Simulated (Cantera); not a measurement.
Input (Python, Cantera) and output of one run.

```python
import numpy as np
import cantera as ct

gas_names = """
    O2 SO2
""".split()
cond_names = """
    Fe(a) FeO(s) FeS(c) FeSO4(s) FeS2(s) Fe2O3(s) Fe2S3O12(s) Fe3O4(s)
""".split()


# ... load() reads the species with a 1 bar reference pressure and builds the phases ...
species = {s.name: s for s in load("nasa_gas.yaml", gas_names) + load("nasa_condensed.yaml", cond_names)}
T = 950
g = {n: (s.thermo.h(T) - T * s.thermo.s(T)) / (ct.gas_constant * T * np.log(10)) for n, s in species.items()}
valid = cond_names  # the entries whose range holds T


def stable(la, lb):
    # potentials (over RT ln 10) of the two non-metals from log10 p(O2) and log10 p(SO2) in bar
    mu = {}
    mu["O"] = (g["O2"] + la) / 2
    mu["S"] = (g["SO2"] + lb - 2 * mu["O"]) / 1
    cost = {}
    for n in valid:
        c = species[n].composition
        cost[n] = (g[n] - sum(c.get(e, 0) * m for e, m in mu.items())) / c["Fe"]
    return min(cost, key=cost.get)


results = []
for lb in [0, -1.3, -2.6, -3.9, -5.1, -6.4, -7.7, -9, -10.3, -11.6, -12.9, -14.1, -15.4, -16.7, -18]:
    row = [stable(la, lb) for la in [-22, -20.5, -19.1, -17.6, -16.1, -14.7, -13.2, -11.7, -10.3, -8.8, -7.3, -5.9, -4.4, -2.9, -1.5, 0]]
    results.append(row)
    print(f"{lb:6.1f}  " + " ".join(f"{valid.index(n):x}" for n in row))
print("key: " + ", ".join(f"{i:x} {n}" for i, n in enumerate(valid)))
```

Output:

```
   0.0  4 4 4 4 4 7 7 5 5 5 5 5 5 6 6 6
  -1.3  4 4 4 4 2 7 7 5 5 5 5 5 5 5 5 6
  -2.6  4 4 4 2 7 7 7 5 5 5 5 5 5 5 5 5
  -3.9  4 4 2 2 7 7 7 5 5 5 5 5 5 5 5 5
  -5.1  4 2 2 7 7 7 7 5 5 5 5 5 5 5 5 5
  -6.4  4 2 2 7 7 7 7 5 5 5 5 5 5 5 5 5
  -7.7  2 2 7 7 7 7 7 5 5 5 5 5 5 5 5 5
  -9.0  2 1 7 7 7 7 7 5 5 5 5 5 5 5 5 5
 -10.3  2 1 7 7 7 7 7 5 5 5 5 5 5 5 5 5
 -11.6  1 1 7 7 7 7 7 5 5 5 5 5 5 5 5 5
 -12.9  1 1 7 7 7 7 7 5 5 5 5 5 5 5 5 5
 -14.1  1 1 7 7 7 7 7 5 5 5 5 5 5 5 5 5
 -15.4  1 1 7 7 7 7 7 5 5 5 5 5 5 5 5 5
 -16.7  1 1 7 7 7 7 7 5 5 5 5 5 5 5 5 5
 -18.0  1 1 7 7 7 7 7 5 5 5 5 5 5 5 5 5
key: 0 Fe(a), 1 FeO(s), 2 FeS(c), 3 FeSO4(s), 4 FeS2(s), 5 Fe2O3(s), 6 Fe2S3O12(s), 7 Fe3O4(s)
```

Cantera with NASA thermochemical tables; ideal gases at 1 bar, condensed phases pure. FeO, FeS: taken at fixed stoichiometry. Part of the grid cannot be reached: there another gas would pass 10 bar, or a non-metal would condense.
